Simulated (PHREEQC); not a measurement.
Make-up at 59 °C: 0.053 mol HF, 0.0049 mol NaF and 0.022 mol H2SiF6 per kg of water. It is in equilibrium with CO2 at log p = -3.4 (atm). Otherwise closed; pH follows from the charge balance.

The numbers come from PHREEQC with the ion-association model, wateq4f.dat.

Question: Give the saturation index SI = log(IAP/K) of Quartz (SiO2), SiO2(a) (SiO2), Chalcedony (SiO2), before anything precipitates. Which could form?

Answer: Quartz -2.06; SiO2(a) -3.13; Chalcedony -2.40. All of them are undersaturated. (pH 1.48.)

At this temperature some constants are extrapolated from 25 °C, and those without enthalpy data are left unchanged. SiF6-2 is the database's only silicon fluoride.

A positive SI says that a solid can form, not how fast.
